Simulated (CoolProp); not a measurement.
The fluid at 298.15 K and 0.00583 MPa is throttled through a valve to 0.000735 MPa with no heat exchange. The same conditions are run with several fluids, on thermodynamics alone (safety and materials aside).

Values from CoolProp's reference Helmholtz-energy equation of state of each fluid (dimethyl carbonate: Zhou 2011; R404A: Lemmon 2003; dimethyl ether: Wu 2011; cis-2-butene: Lemmon 2005; R1234ze(Z): Akasaka 2019). Blends and air are pseudo-pure fits.

```tsv
fluid	temperature change (K)	final density (kg/m³)
dimethyl carbonate	-0.2	…
R404A	-0.1	…
dimethyl ether	-0.1	0.0137
cis-2-butene	-0.2	0.0166
R1234ze(Z)	-0.2	…
```

Q: Fill in the missing entries.

A: 
- dimethyl carbonate, final density (kg/m³): 0.0267
- R404A, final density (kg/m³): 0.0290
- R1234ze(Z), final density (kg/m³): 0.0338
